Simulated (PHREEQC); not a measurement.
PHREEQC input (ion-association model, wateq4f.dat):

```
SOLUTION 1
  temp 25
  units mol/kgw
  pH 7 charge
  F 0.06792
  N(-3) 0.064
  Si 0.00012
  Cl 0.19
END
```

Output (species under 1e-08 mol/kgw left out):

```
Initial solution 1.

-----------------------------Solution composition------------------------------

	Elements           Molality       Moles

	Cl                1.900e-01   1.900e-01
	F                 6.792e-02   6.792e-02
	N(-3)             6.400e-02   6.400e-02
	Si                1.200e-04   1.200e-04

----------------------------Description of solution----------------------------

                                       pH  =   0.994      Charge balance
                                       pe  =   4.000
                        Activity of water  =   0.993
                 Ionic strength (mol/kgw)  =   1.910e-01
                       Mass of water (kg)  =   1.000e+00
                 Total alkalinity (eq/kg)  =  -1.939e-01
                       Temperature (°C)  =  25.00
                  Electrical balance (eq)  =  -9.745e-14
 Percent error, 100*(Cat-|An|)/(Cat+|An|)  =  -0.00
                               Iterations  =  16
                                  Total H  = 1.114619e+02
                                  Total O  = 5.550622e+01

----------------------------Distribution of species----------------------------

                                               Log       Log       Log    mole V
   Species          Molality    Activity  Molality  Activity     Gamma  cm³/mol

   H+              1.268e-01   1.014e-01    -0.897    -0.994    -0.097      0.00
   H2O             5.551e+01   9.925e-01     1.744    -0.003     0.000     18.07
Cl            1.900e-01
   Cl-             1.900e-01   1.359e-01    -0.721    -0.867    -0.145     (0)
F             6.792e-02
   HF              5.185e-02   5.418e-02    -1.285    -1.266     0.019     (0)
   H2F2            7.321e-03   7.650e-03    -2.135    -2.116     0.019     (0)
   F-              5.013e-04   3.563e-04    -3.300    -3.448    -0.148     (0)
   SiF6-2          1.200e-04   3.632e-05    -3.921    -4.440    -0.519     (0)
   HF2-            1.042e-04   7.407e-05    -3.982    -4.130    -0.148     (0)
N(-3)         6.400e-02
   NH4+            6.400e-02   4.790e-02    -1.194    -1.320    -0.126     (0)
Si            1.200e-04
   SiF6-2          1.200e-04   3.632e-05    -3.921    -4.440    -0.519     (0)

------------------------------Saturation indices-------------------------------

  Phase               SI** log IAP   log K(298 K,   1 atm)

  Chalcedony       -6.41     -9.96   -3.55  SiO2
  Cristobalite     -6.37     -9.96   -3.59  SiO2
  H2(g)            -9.99    -13.14   -3.15  H2
  H2O(g)           -1.51     -0.00    1.51  H2O
  NH3(g)          -11.34     -9.57    1.77  NH3
  O2(g)           -63.22    -66.11   -2.89  O2
  Quartz           -5.98     -9.96   -3.98  SiO2
  Silicagel        -6.94     -9.96   -3.02  SiO2
  SiO2(a)          -7.25     -9.96   -2.71  SiO2

**For a gas, SI = log10(fugacity). Fugacity = pressure * phi / 1 atm.
  For ideal gases, phi = 1.
```

Precipitation was switched off in this run. Species that the database lacks are ignored. wateq4f.dat counts part of the HF as a dimer, H2F2, which phreeqc.dat doesn't know; its constant is uncertain. SiF6-2 is the database's only silicon fluoride. Rows of some solids may be left out of the saturation table. The pe isn't typed and stays at its default of 4, so the indices of metals, sulfur and redox gases mean little.
